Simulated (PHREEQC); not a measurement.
Dissolve 0.0017 mol/kgw CuCl2, 0.00048 mol/kgw H2SO4 and 0.046 mol/kgw Na2SO4 at 55 °C. Closed to the air; pH follows from the charge balance.

Computed with PHREEQC (ion-association model, wateq4f.dat).

Task: Give the saturation index SI = log(IAP/K) of Mirabilite (Na2SO4:10H2O), Cu(OH)2 (Cu(OH)2), Tenorite (CuO), Chalcanthite (CuSO4:5H2O), before anything precipitates. Which could form?

Result: Mirabilite -4.45; Cu(OH)2 -3.80; Tenorite -2.78; Chalcanthite -2.90. All of them are undersaturated. (pH 3.68.)

Constants without temperature data keep their 25 °C values here.

A positive SI says that a solid can form, not how fast.
